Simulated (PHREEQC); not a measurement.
Part of a PHREEQC output (ion-association model, phreeqc.dat) (species under 1e-09 mol/kgw left out):

```
Initial solution 1.

-----------------------------Solution composition------------------------------

	Elements           Molality       Moles

	C(4)              6.124e-06   6.124e-06  Equilibrium with CO2(g)
	Cl                1.800e-02   1.800e-02
	F                 1.413e-02   1.413e-02
	Si                2.101e-03   2.101e-03
	Tma               2.300e-04   2.300e-04

----------------------------Description of solution----------------------------

                                       pH  =   1.751      Charge balance
                                       pe  =   4.000
    Specific Conductance (µS/cm,  50°C)  = 12365
                        Density (g/cm³)  =   0.98858
                               Volume (L)  =   1.01265
                        Activity of water  =   0.999
                 Ionic strength (mol/kgw)  =   2.140e-02
                       Mass of water (kg)  =   1.000e+00
                 Total alkalinity (eq/kg)  =  -3.190e-02
                       Total CO2 (mol/kg)  =   6.124e-06
                       Temperature (°C)  =  50.00
                  Electrical balance (eq)  =  -8.178e-12
 Percent error, 100*(Cat-|An|)/(Cat+|An|)  =  -0.00
                               Iterations  =  11
                                  Total H  = 1.110443e+02
                                  Total O  = 5.551039e+01

----------------------------Distribution of species----------------------------

                                               Log       Log       Log    mole V
   Species          Molality    Activity  Molality  Activity     Gamma  cm³/mol

   H+              2.011e-02   1.774e-02    -1.697    -1.751    -0.054      0.00
   H2O             5.551e+01   9.992e-01     1.744    -0.000     0.000     18.23
C(4)          6.124e-06
   CO2             6.124e-06   6.154e-06    -5.213    -5.211     0.002     35.66
Cl            1.800e-02
   Cl-             1.800e-02   1.546e-02    -1.745    -1.811    -0.066     18.37
F             1.413e-02
   HF              7.544e-03   7.581e-03    -2.122    -2.120     0.002     13.33
   SiF6-2          1.061e-03   5.944e-04    -2.974    -3.226    -0.252     43.65
   F-              2.074e-04   1.778e-04    -3.683    -3.750    -0.067     -1.37
   HF2-            6.787e-06   5.846e-06    -5.168    -5.233    -0.065     22.75
Si            2.101e-03
   SiF6-2          1.061e-03   5.944e-04    -2.974    -3.226    -0.252     43.65
   H4SiO4          1.040e-03   1.045e-03    -2.983    -2.981     0.002     50.51
Tma           2.300e-04
   Tma+            2.300e-04   1.978e-04    -3.638    -3.704    -0.065     (0)

------------------------------Saturation indices-------------------------------

  Phase               SI** log IAP   log K(323 K,   1 atm)

  Chalcedony        0.30     -2.98   -3.28  SiO2
  CO2(g)           -3.50     -5.21   -1.71  CO2	 Pressure   0.0 atm, phi 1.000
  H2(g)           -11.62    -14.75   -3.14  H2
  H2O(g)           -0.92     -0.00    0.92  H2O
  O2(g)           -52.40    -55.43   -3.03  O2
  Quartz            0.66     -2.98   -3.64  SiO2
  SiO2(a)          -0.46     -2.98   -2.52  SiO2

**For a gas, SI = log10(fugacity). Fugacity = pressure * phi / 1 atm.
  For ideal gases, phi = 1.
```

Task: What share of the F does its main species hold, and what mean charge does dissolved F carry?

Result: HF holds 53 % of the F; over all its species the charge per F is -0.17.

Precipitation was switched off in this run. Examples of supersaturated solids here: Quartz (slow to form), Chalcedony (slow to form). Others may be too. (CH3)4N+ isn't in the database: it is added as a free cation with an ion size of 4 Å. At this temperature some constants are extrapolated from 25 °C, and those without enthalpy data are left unchanged. SiF6-2 is the database's only silicon fluoride. Rows of some solids may be left out of the saturation table. The pe isn't typed and stays at its default of 4, so the indices of metals, sulfur and redox gases mean little. The printed conductance leaves out ions that have no diffusion coefficient in the database. Solids whose constants lack an enthalpy keep their 25 °C log K in the table.
